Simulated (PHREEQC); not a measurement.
0.23 mol of Quartz (SiO2) reacts with 1 kg of water at 25 °C by the database's rate law, with 3.8 m² per mol, salt factor 1. Oxygen alone is held at its pressure in air (log pO2 = -0.68). The system is closed to CO2. Nothing may precipitate in this run.

Base run: PHREEQC, ion-association model, phreeqc.dat. Each further column changes one thing. The table gives dissolved Si (mol/kgw).

```tsv
time (s)	base	surface area ten times larger	temperature from 25 to 40 °C
3000	5.33e-11	5.33e-10	3.03e-10
7540	1.34e-10	1.34e-9	7.62e-10
11900	2.11e-10	2.11e-9	1.20e-9
18900	3.36e-10	3.36e-9	1.91e-9
47500	8.44e-10	8.44e-9	4.80e-9
119000	2.11e-9	2.11e-8	1.20e-8
189000	3.36e-9	3.36e-8	1.91e-8
300000	5.33e-9	5.33e-8	3.03e-8
754000	1.34e-8	1.34e-7	7.62e-8
1890000	3.36e-8	3.35e-7	1.91e-7
3000000	5.33e-8	5.31e-7	3.03e-7
```

 At this temperature some constants are extrapolated from 25 °C, and those without enthalpy data are left unchanged.
